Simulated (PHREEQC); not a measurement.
Part of a PHREEQC output (ion-association model, phreeqc.dat) (species under 1e-09 mol/kgw left out):

```
Initial solution 1.

-----------------------------Solution composition------------------------------

	Elements           Molality       Moles

	C(4)              1.300e-01   1.300e-01
	Cl                7.700e-05   7.700e-05
	Na                1.501e-01   1.501e-01

----------------------------Description of solution----------------------------

                                       pH  =   9.085      Charge balance
                                       pe  =   4.000
    Specific Conductance (µS/cm,  20°C)  = 9418
                        Density (g/cm³)  =   1.00713
                               Volume (L)  =   1.00420
                        Activity of water  =   0.995
                 Ionic strength (mol/kgw)  =   1.492e-01
                       Mass of water (kg)  =   1.000e+00
                 Total alkalinity (eq/kg)  =   1.500e-01
                       Total CO2 (mol/kg)  =   1.300e-01
                       Temperature (°C)  =  20.00
                  Electrical balance (eq)  =  -6.710e-15
 Percent error, 100*(Cat-|An|)/(Cat+|An|)  =  -0.00
                               Iterations  =   7
                                  Total H  = 1.111221e+02
                                  Total O  = 5.589607e+01

----------------------------Distribution of species----------------------------

                                               Log       Log       Log    mole V
   Species          Molality    Activity  Molality  Activity     Gamma  cm³/mol

   OH-             1.131e-05   8.283e-06    -4.946    -5.082    -0.135     -3.85
   H+              1.015e-09   8.227e-10    -8.993    -9.085    -0.091      0.00
   H2O             5.551e+01   9.955e-01     1.744    -0.002     0.000     18.05
C(4)          1.300e-01
   HCO3-           1.050e-01   8.037e-02    -0.979    -1.095    -0.116     24.96
   CO3-2           1.198e-02   4.114e-03    -1.922    -2.386    -0.464     -4.35
   NaCO3-          8.164e-03   6.218e-03    -2.088    -2.206    -0.118     -0.54
   NaHCO3          4.715e-03   4.879e-03    -2.327    -2.312     0.015      1.80
   CO2             1.546e-04   1.600e-04    -3.811    -3.796     0.015     34.19
Cl            7.700e-05
   Cl-             7.700e-05   5.691e-05    -4.114    -4.245    -0.131     18.22
Na            1.501e-01
   Na+             1.372e-01   1.049e-01    -0.863    -0.979    -0.117     -1.27
   NaCO3-          8.164e-03   6.218e-03    -2.088    -2.206    -0.118     -0.54
   NaHCO3          4.715e-03   4.879e-03    -2.327    -2.312     0.015      1.80

------------------------------Saturation indices-------------------------------

  Phase               SI** log IAP   log K(293 K,   1 atm)

  CO2(g)           -2.39     -3.80   -1.41  CO2
  H2(g)           -26.21    -29.30   -3.09  H2
  H2O(g)           -1.64     -0.00    1.63  H2O
  Halite           -6.79     -5.22    1.57  NaCl
  O2(g)           -32.58    -35.43   -2.85  O2

**For a gas, SI = log10(fugacity). Fugacity = pressure * phi / 1 atm.
  For ideal gases, phi = 1.
```

Task: What share of the Na does its main species hold, and what mean charge does dissolved Na carry?

Result: Na+ holds 91 % of the Na; over all its species the charge per Na is 0.86.

Precipitation was switched off in this run. Rows of some solids may be left out of the saturation table. The pe isn't typed and stays at its default of 4, so the indices of metals, sulfur and redox gases mean little.
